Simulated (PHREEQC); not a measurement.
Part of a PHREEQC output (ion-association model, phreeqc.dat) (species under 1e-09 mol/kgw left out):

```
Initial solution 1.

-----------------------------Solution composition------------------------------

	Elements           Molality       Moles

	K                 4.400e-03   4.400e-03
	Si                4.300e-05   4.300e-05

----------------------------Description of solution----------------------------

                                       pH  =  11.602      Charge balance
                                       pe  =   4.000
    Specific Conductance (µS/cm,  25°C)  = 1129
                        Density (g/cm³)  =   0.99727
                               Volume (L)  =   1.00299
                        Activity of water  =   1.000
                 Ionic strength (mol/kgw)  =   4.401e-03
                       Mass of water (kg)  =   1.000e+00
                 Total alkalinity (eq/kg)  =   4.400e-03
                       Temperature (°C)  =  25.00
                  Electrical balance (eq)  =   6.939e-18
 Percent error, 100*(Cat-|An|)/(Cat+|An|)  =   0.00
                               Iterations  =  10
                                  Total H  = 1.110169e+02
                                  Total O  = 5.551074e+01

----------------------------Distribution of species----------------------------

                                               Log       Log       Log    mole V
   Species          Molality    Activity  Molality  Activity     Gamma  cm³/mol

   OH-             4.356e-03   4.052e-03    -2.361    -2.392    -0.031     -4.07
   H2O             5.551e+01   9.999e-01     1.744    -0.000     0.000     18.07
K             4.400e-03
   K+              4.400e-03   4.093e-03    -2.357    -2.388    -0.031      9.04
Si            4.300e-05
   H3SiO4-         4.098e-05   3.815e-05    -4.387    -4.419    -0.031     28.01
   H2SiO4-2        1.373e-06   1.039e-06    -5.862    -5.983    -0.121     (0)
   H4SiO4          6.455e-07   6.461e-07    -6.190    -6.190     0.000     52.08

------------------------------Saturation indices-------------------------------

  Phase               SI** log IAP   log K(298 K,   1 atm)

  Chalcedony       -2.64     -6.19   -3.55  SiO2
  H2(g)           -31.25    -34.35   -3.10  H2
  H2O(g)           -1.50     -0.00    1.50  H2O
  O2(g)           -20.78    -23.67   -2.89  O2
  Quartz           -2.21     -6.19   -3.98  SiO2
  SiO2(a)          -3.48     -6.19   -2.71  SiO2

**For a gas, SI = log10(fugacity). Fugacity = pressure * phi / 1 atm.
  For ideal gases, phi = 1.
```

What share of the Si does its main species hold, and what mean charge does dissolved Si carry?

H3SiO4- holds 95 % of the Si; over all its species the charge per Si is -1.02.

Precipitation was switched off in this run. Rows of some solids may be left out of the saturation table. The pe isn't typed and stays at its default of 4, so the indices of metals, sulfur and redox gases mean little.
